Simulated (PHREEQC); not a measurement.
PHREEQC input (ion-association model, phreeqc.dat):

```
SOLUTION 1
  temp 25
  units mol/kgw
  pH 7 charge
  N(5) 0.003
  Cu(2) 0.0015
  S(6) 0.0043
  Cl 0.0077
  Na 0.0077
  Ca 0.00015
END
```

Output:

```
Initial solution 1.

-----------------------------Solution composition------------------------------

	Elements           Molality       Moles

	Ca                1.500e-04   1.500e-04
	Cl                7.700e-03   7.700e-03
	Cu(2)             1.500e-03   1.500e-03
	N(5)              3.000e-03   3.000e-03
	Na                7.700e-03   7.700e-03
	S(6)              4.300e-03   4.300e-03

----------------------------Description of solution----------------------------

                                       pH  =   2.198      Charge balance
                                       pe  =   4.000
    Specific Conductance (µS/cm,  25°C)  = 3886
                        Density (g/cm³)  =   0.99792
                               Volume (L)  =   1.00324
                        Activity of water  =   0.999
                 Ionic strength (mol/kgw)  =   2.175e-02
                       Mass of water (kg)  =   1.000e+00
                 Total alkalinity (eq/kg)  =  -8.300e-03
                       Temperature (°C)  =  25.00
                  Electrical balance (eq)  =   1.972e-10
 Percent error, 100*(Cat-|An|)/(Cat+|An|)  =   0.00
                               Iterations  =   9
                                  Total H  = 1.110207e+02
                                  Total O  = 5.553242e+01

----------------------------Distribution of species----------------------------

                                               Log       Log       Log    mole V
   Species          Molality    Activity  Molality  Activity     Gamma  cm³/mol

   H+              7.150e-03   6.338e-03    -2.146    -2.198    -0.052      0.00
   OH-             1.851e-12   1.596e-12   -11.733   -11.797    -0.064     -3.98
   H2O             5.551e+01   9.995e-01     1.744    -0.000     0.000     18.07
Ca            1.500e-04
   Ca+2            1.279e-04   7.382e-05    -3.893    -4.132    -0.239    -17.80
   CaSO4           2.111e-05   2.121e-05    -4.676    -4.673     0.002      7.50
   CaHSO4+         1.020e-06   8.836e-07    -5.992    -6.054    -0.062     (0)
   CaOH+           2.230e-15   1.932e-15   -14.652   -14.714    -0.062     (0)
Cl            7.700e-03
   Cl-             7.685e-03   6.638e-03    -2.114    -2.178    -0.064     18.18
   CuCl+           1.504e-05   1.301e-05    -4.823    -4.886    -0.063      0.75
   CuCl2           4.616e-08   4.639e-08    -7.336    -7.334     0.002     31.02
   CuCl3-          1.263e-12   1.093e-12   -11.899   -11.962    -0.063     (0)
   CuCl4-2         6.349e-17   3.635e-17   -16.197   -16.440    -0.242     (0)
Cu(2)         1.500e-03
   Cu+2            1.246e-03   7.283e-04    -2.905    -3.138    -0.233    -26.28
   CuSO4           2.391e-04   2.403e-04    -3.621    -3.619     0.002     13.09
   CuCl+           1.504e-05   1.301e-05    -4.823    -4.886    -0.063      0.75
   CuCl2           4.616e-08   4.639e-08    -7.336    -7.334     0.002     31.02
   CuOH+           1.328e-09   1.149e-09    -8.877    -8.940    -0.063     (0)
   CuCl3-          1.263e-12   1.093e-12   -11.899   -11.962    -0.063     (0)
   Cu2(OH)2+2      1.024e-12   5.773e-13   -11.990   -12.239    -0.249     (0)
   Cu(OH)2         3.766e-13   3.785e-13   -12.424   -12.422     0.002     (0)
   CuCl4-2         6.349e-17   3.635e-17   -16.197   -16.440    -0.242     (0)
   Cu(OH)3-        4.151e-24   3.596e-24   -23.382   -23.444    -0.062     (0)
   Cu(OH)4-2       2.007e-34   1.132e-34   -33.697   -33.946    -0.249     (0)
H(0)          5.658e-16
   H2              2.829e-16   2.843e-16   -15.548   -15.546     0.002     28.61
N(5)          3.000e-03
   NO3-            3.000e-03   2.579e-03    -2.523    -2.589    -0.066     29.60
Na            7.700e-03
   Na+             7.638e-03   6.637e-03    -2.117    -2.178    -0.061     -1.31
   NaSO4-          6.166e-05   5.375e-05    -4.210    -4.270    -0.060     14.75
   NaOH            1.054e-24   1.059e-24   -23.977   -23.975     0.002     (0)
O(0)          0.000e+00
   O2              0.000e+00   0.000e+00   -61.290   -61.288     0.002     30.40
S(6)          4.300e-03
   SO4-2           2.828e-03   1.616e-03    -2.549    -2.792    -0.243     14.95
   HSO4-           1.149e-03   9.956e-04    -2.940    -3.002    -0.062     40.38
   CuSO4           2.391e-04   2.403e-04    -3.621    -3.619     0.002     13.09
   NaSO4-          6.166e-05   5.375e-05    -4.210    -4.270    -0.060     14.75
   CaSO4           2.111e-05   2.121e-05    -4.676    -4.673     0.002      7.50
   CaHSO4+         1.020e-06   8.836e-07    -5.992    -6.054    -0.062     (0)

------------------------------Saturation indices-------------------------------

  Phase               SI** log IAP   log K(298 K,   1 atm)

  Gypsum           -2.34     -6.92   -4.58  CaSO4:2H2O
  H2(g)           -12.45    -15.55   -3.10  H2
  H2O(g)           -1.50     -0.00    1.50  H2O
  Halite           -5.93     -4.36    1.57  NaCl
  O2(g)           -58.40    -61.29   -2.89  O2

**For a gas, SI = log10(fugacity). Fugacity = pressure * phi / 1 atm.
  For ideal gases, phi = 1.
```

This is a speciation only: nothing precipitates in the calculation. Species that the database lacks are ignored. Rows of some solids may be left out of the saturation table. The pe isn't typed and stays at its default of 4, so the indices of metals, sulfur and redox gases mean little.
